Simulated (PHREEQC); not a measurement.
PHREEQC input (ion-association model, phreeqc.dat):

```
SOLUTION 1
  temp 25
  units mol/kgw
  pH 7 charge
  Br 0.018
  Cl 0.5508
  Al 0.18
  Cu(2) 0.0054
END
```

Output:

```
Initial solution 1.

-----------------------------Solution composition------------------------------

	Elements           Molality       Moles

	Al                1.800e-01   1.800e-01
	Br                1.800e-02   1.800e-02
	Cl                5.508e-01   5.508e-01
	Cu(2)             5.400e-03   5.400e-03

----------------------------Description of solution----------------------------

                                       pH  =   1.874      Charge balance
                                       pe  =   4.000
    Specific Conductance (µS/cm,  25°C)  = 38809
                        Density (g/cm³)  =   1.01948
                               Volume (L)  =   1.00657
                        Activity of water  =   0.987
                 Ionic strength (mol/kgw)  =   1.111e+00
                       Mass of water (kg)  =   1.000e+00
                 Total alkalinity (eq/kg)  =  -1.800e-02
                       Temperature (°C)  =  25.00
                  Electrical balance (eq)  =   4.816e-13
 Percent error, 100*(Cat-|An|)/(Cat+|An|)  =   0.00
                               Iterations  =  12
                                  Total H  = 1.110305e+02
                                  Total O  = 5.550627e+01

----------------------------Distribution of species----------------------------

                                               Log       Log       Log    mole V
   Species          Molality    Activity  Molality  Activity     Gamma  cm³/mol

   H+              1.805e-02   1.336e-02    -1.744    -1.874    -0.131      0.00
   OH-             1.308e-12   7.476e-13   -11.883   -12.126    -0.243     -1.93
   H2O             5.551e+01   9.869e-01     1.744    -0.006     0.000     18.07
Al            1.800e-01
   Al+3            1.800e-01   1.201e-02    -0.745    -1.920    -1.175    -39.93
   AlOH+2          4.949e-05   8.814e-06    -4.305    -5.055    -0.749    -26.49
   Al(OH)2+        7.855e-09   5.102e-09    -8.105    -8.292    -0.187     (0)
   Al(OH)3         4.299e-14   5.553e-14   -13.367   -13.255     0.111     (0)
   Al(OH)4-        1.254e-17   7.730e-18   -16.902   -17.112    -0.210     (0)
Br            1.800e-02
   Br-             1.800e-02   9.808e-03    -1.745    -2.008    -0.264     25.41
Cl            5.508e-01
   Cl-             5.494e-01   3.315e-01    -0.260    -0.479    -0.219     18.99
   CuCl+           1.223e-03   7.278e-04    -2.913    -3.138    -0.225      2.53
   CuCl2           1.003e-04   1.296e-04    -3.999    -3.887     0.111     31.02
   CuCl3-          2.562e-07   1.524e-07    -6.591    -6.817    -0.225     (0)
   CuCl4-2         1.553e-09   2.533e-10    -8.809    -9.596    -0.787     (0)
Cu(2)         5.400e-03
   Cu+2            4.076e-03   8.156e-04    -2.390    -3.089    -0.699    -25.05
   CuCl+           1.223e-03   7.278e-04    -2.913    -3.138    -0.225      2.53
   CuCl2           1.003e-04   1.296e-04    -3.999    -3.887     0.111     31.02
   CuCl3-          2.562e-07   1.524e-07    -6.591    -6.817    -0.225     (0)
   CuCl4-2         1.553e-09   2.533e-10    -8.809    -9.596    -0.787     (0)
   CuOH+           1.012e-09   6.024e-10    -8.995    -9.220    -0.225     (0)
   Cu2(OH)2+2      3.695e-13   1.588e-13   -12.432   -12.799    -0.367     (0)
   Cu(OH)2         7.198e-14   9.296e-14   -13.143   -13.032     0.111     (0)
   Cu(OH)3-        5.110e-25   4.137e-25   -24.292   -24.383    -0.092     (0)
   Cu(OH)4-2       1.419e-35   6.097e-36   -34.848   -35.215    -0.367     (0)
H(0)          1.957e-15
   H2              9.785e-16   1.264e-15   -15.009   -14.898     0.111     28.61
O(0)          0.000e+00
   O2              0.000e+00   0.000e+00   -62.706   -62.595     0.111     30.40

------------------------------Saturation indices-------------------------------

  Phase               SI** log IAP   log K(298 K,   1 atm)

  Al(OH)3(a)       -7.12      3.68   10.80  Al(OH)3
  Gibbsite         -4.43      3.68    8.11  Al(OH)3
  H2(g)           -11.80    -14.90   -3.10  H2
  H2O(g)           -1.51     -0.01    1.50  H2O
  O2(g)           -59.70    -62.59   -2.89  O2

**For a gas, SI = log10(fugacity). Fugacity = pressure * phi / 1 atm.
  For ideal gases, phi = 1.
```

Precipitation was switched off in this run. The ionic strength is past about 0.7 mol/kgw, beyond the range of this activity model, so the values are rough. Species that the database lacks are ignored. Rows of some solids may be left out of the saturation table. The pe isn't typed and stays at its default of 4, so the indices of metals, sulfur and redox gases mean little.
